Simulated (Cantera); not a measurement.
Cantera with NASA thermochemical tables; ideal gases at 1 bar, condensed phases pure. Values are per mole of reaction as written; species without (g) are pure solids or liquids, kept so even where they would boil at 1 bar.

Problem. Between 475 and 875 K, where is each reaction favourable under standard conditions?
- 4 H(g) + MgI₂ + 2 O(g) ⇌ 2 HI(g) + Mg(OH)₂
- MgO + H₂O(g) ⇌ Mg(OH)₂

Solution. 
- 4 H(g) + MgI₂ + 2 O(g) ⇌ 2 HI(g) + Mg(OH)₂: ΔG° is -1666 kJ at 475 K and -1476 kJ at 875 K; it stays negative (K > 1). ΔH° is -1902 kJ and ΔS° -486 J/K at 875 K.
- MgO + H₂O(g) ⇌ Mg(OH)₂: ΔG° is -10 kJ at 475 K and 46 kJ at 875 K; it changes sign between 475 and 575 K. ΔH° is -71 kJ and ΔS° -134 J/K at 875 K.
